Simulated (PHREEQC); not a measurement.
PHREEQC input (ion-association model, phreeqc.dat):

```
SOLUTION 1
  temp 25
  units mol/kgw
  pH 7 charge
  K 1.7401
  Si 5e-05
  C(4) 0.8
END
```

Output (species under 1e-08 mol/kgw left out):

```
Initial solution 1.

-----------------------------Solution composition------------------------------

	Elements           Molality       Moles

	C(4)              8.000e-01   8.000e-01
	K                 1.740e+00   1.740e+00
	Si                5.000e-05   5.000e-05

----------------------------Description of solution----------------------------

                                       pH  =  12.876      Charge balance
                                       pe  =   4.000
    Specific Conductance (µS/cm,  25°C)  = 103906
                        Density (g/cm³)  =   1.09342
                               Volume (L)  =   1.02288
                        Activity of water  =   0.954
                 Ionic strength (mol/kgw)  =   2.540e+00
                       Mass of water (kg)  =   1.000e+00
                 Total alkalinity (eq/kg)  =   1.740e+00
                       Total CO2 (mol/kg)  =   8.000e-01
                       Temperature (°C)  =  25.00
                  Electrical balance (eq)  =  -6.106e-16
 Percent error, 100*(Cat-|An|)/(Cat+|An|)  =  -0.00
                               Iterations  =  12
                                  Total H  = 1.111536e+02
                                  Total O  = 5.804696e+01

----------------------------Distribution of species----------------------------

                                               Log       Log       Log    mole V
   Species          Molality    Activity  Molality  Activity     Gamma  cm³/mol

   OH-             1.405e-01   7.258e-02    -0.852    -1.139    -0.287      0.13
   H2O             5.551e+01   9.544e-01     1.744    -0.020     0.000     18.07
C(4)          8.000e-01
   CO3-2           7.995e-01   1.130e-01    -0.097    -0.947    -0.850      1.83
   HCO3-           5.232e-04   3.208e-04    -3.281    -3.494    -0.212     32.00
K             1.740e+00
   K+              1.740e+00   9.810e-01     0.241    -0.008    -0.249     10.59
Si            5.000e-05
   H2SiO4-2        3.318e-05   4.692e-06    -4.479    -5.329    -0.850     (0)
   H3SiO4-         1.681e-05   9.181e-06    -4.774    -5.037    -0.263     29.45

------------------------------Saturation indices-------------------------------

  Phase               SI** log IAP   log K(298 K,   1 atm)

  Chalcedony       -4.49     -8.04   -3.55  SiO2
  CO2(g)           -8.53    -10.00   -1.47  CO2
  H2(g)           -33.80    -36.90   -3.10  H2
  H2O(g)           -1.52     -0.02    1.50  H2O
  O2(g)           -15.72    -18.62   -2.89  O2
  Quartz           -4.06     -8.04   -3.98  SiO2
  SiO2(a)          -5.33     -8.04   -2.71  SiO2

**For a gas, SI = log10(fugacity). Fugacity = pressure * phi / 1 atm.
  For ideal gases, phi = 1.
```

This is a speciation only: nothing precipitates in the calculation. Caution: at this ionic strength the ion-association model is outside its range; a Pitzer model would be the better tool where its parameters exist. Species that the database lacks are ignored. Rows of some solids may be left out of the saturation table. The pe isn't typed and stays at its default of 4, so the indices of metals, sulfur and redox gases mean little.
